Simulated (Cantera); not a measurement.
What does this Cantera script print?

```python
import numpy as np
import cantera as ct

gas_names = """

""".split()
cond_names = """
    C(gr) TiCL2(s) TiCL4(L) TiC(s) TiC(L)
""".split()


# ... load() reads the species with a 1 bar reference pressure and builds the phases ...
species = {s.name: s for s in load("nasa_gas.yaml", gas_names) + load("nasa_condensed.yaml", cond_names)}
# Each term lists the table entries of one substance; the one whose range holds T is used.
reactions = {
    'C + 2 TiCl2 = TiCl4 + TiC':
        [(-1, ['C(gr)']), (-2, ['TiCL2(s)']), (1, ['TiCL4(L)']), (1, ['TiC(s)', 'TiC(L)'])],
}


def pick(names, T):
    return next(species[n] for n in names if species[n].thermo.min_temp <= T <= species[n].thermo.max_temp)


results = []
for label, terms in reactions.items():
    print(label)
    print("     T/K   dH/kJ  dS/(J/K)   dG/kJ   log10 K")
    for T in [300, 373, 398, 423, 448, 473, 498]:
        used = [(nu, pick(names, T)) for nu, names in terms]
        dH = sum(nu * s.thermo.h(T) for nu, s in used) / 1e6
        dS = sum(nu * s.thermo.s(T) for nu, s in used) / 1e3
        dG = dH - T * dS / 1e3
        logK = -dG * 1e6 / (ct.gas_constant * T * np.log(10))
        results.append((label, T, dH, dS, dG, logK, [s.name for _, s in used]))
        print(f"{T:8g} {dH:8.1f} {dS:8.1f} {dG:8.1f} {logK:8.2f}")
```

Result:

```
C + 2 TiCl2 = TiCl4 + TiC
     T/K   dH/kJ  dS/(J/K)   dG/kJ   log10 K
     300     42.7     96.4     13.8    -2.40
     373     44.9    102.9      6.5    -0.91
     398     45.6    104.8      3.9    -0.52
     423     46.3    106.5      1.3    -0.16
     448     47.0    108.0     -1.4     0.16
     473     47.7    109.4     -4.1     0.45
     498     48.3    110.8     -6.9     0.72
```

Standard-state values (1 bar) from the NASA 1993 polynomials, evaluated with Cantera. TiC: taken at fixed stoichiometry. Condensed species are held in their standard states even where they would react or evaporate.
